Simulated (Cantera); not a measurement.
Source: NASA polynomial tables (part measured, part estimated), evaluated in Cantera. Values are per mole of reaction as written; species without (g) are pure solids or liquids, kept so even where they would boil at 1 bar. VN, VO: taken at fixed stoichiometry.

4 VN + 7 O2(g) = 2 V2O3 + 4 NO2(g)

```csv
T (K),ΔH° (kJ),ΔS° (J/K),ΔG° (kJ),log10 K
1248,___,___,___,___
1298,-1407.8,-397.1,-892.4,35.91
1348,-1406.1,-395.8,-872.6,33.81
1398,___,___,___,___
1448,___,___,___,___
1498,-1400.5,-391.8,-813.5,28.37
1548,___,___,___,___
1598,-1396.5,-389.3,-774.5,25.31
1648,-1394.4,-388.0,-755.0,23.93
1698,-1392.2,-386.7,-735.7,22.63
```

### Question
Some entries are withheld; supply them.

### Answer

- 1248, ΔH° (kJ): -1409.5
- 1248, ΔS° (J/K): -398.4
- 1248, ΔG° (kJ): -912.3
- 1248, log10 K: 38.18
- 1398, ΔH° (kJ): -1404.3
- 1398, ΔS° (J/K): -394.4
- 1398, ΔG° (kJ): -852.8
- 1398, log10 K: 31.86
- 1448, ΔH° (kJ): -1402.4
- 1448, ΔS° (J/K): -393.1
- 1448, ΔG° (kJ): -833.1
- 1448, log10 K: 30.05
- 1548, ΔH° (kJ): -1398.5
- 1548, ΔS° (J/K): -390.5
- 1548, ΔG° (kJ): -793.9
- 1548, log10 K: 26.79
